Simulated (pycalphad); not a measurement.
All values are pycalphad results on the COST 507 light-alloy database (1999) (1 atm), not direct measurements. The data set is of 1999 and partly superseded. Diffusion is slow at the low end, where real alloys seldom reach equilibrium.

Molar enthalpy of Zr-34.8Si (at.%) in equilibrium (SER reference):

| T (°C) | H (kJ/mol) | phases |
|---|---|---|
| 2527 | 68.98 | liquid |
| 2407 | 64.54 | liquid |
| 2287 | 60.11 | liquid |
| 2247 | 58.63 | liquid |
| 2207 | 57.16 | liquid |
| 2167 | 12.93 | SI3ZR5 + liquid |
| 2047 | -5.02 | SI3ZR5 + liquid |
| 1927 | -23.57 | SIZR2 + SI3ZR5 |
| 1887 | -24.86 | SIZR2 + SI3ZR5 |
| 1807 | -27.40 | SIZR2 + SI3ZR5 |
| 1687 | -32.96 | SIZR2 + SI2ZR3 |
| 1567 | -36.67 | SIZR2 + SI2ZR3 |
| 1447 | -40.32 | SIZR2 + SI2ZR3 |
| 1327 | -43.94 | SIZR2 + SI2ZR3 |
| 1207 | -47.50 | SIZR2 + SI2ZR3 |
| 1087 | -51.02 | SIZR2 + SI2ZR3 |
| 967 | -54.49 | SIZR2 + SI2ZR3 |
| 847 | -57.91 | SIZR2 + SI2ZR3 |
| 727 | -61.28 | SIZR2 + SI2ZR3 |
| 607 | -64.60 | SIZR2 + SI2ZR3 |
| 487 | -67.86 | SIZR2 + SI2ZR3 |
| 367 | -71.06 | SIZR2 + SI2ZR3 |
| 247 | -74.19 | SIZR2 + SI2ZR3 |

Cooling from 2207 °C to 1927 °C, across the freezing range, releases 80.7 kJ/mol, or 1170 J/g. The slope is 37 J/(mol K) in the liquid and 32 J/(mol K) just below the solidus, where it includes any heat of precipitation. Liquidus 2205 °C, solidus 1927 °C. Changes were sought between steps of 40 K, so a narrower field can be missed.

Database names, with the compositions (at.%) that they take in these runs: SI3ZR5: Zr 62 Si 38; SIZR2: Zr 67 Si 33; SI2ZR3: Zr 60 Si 40.
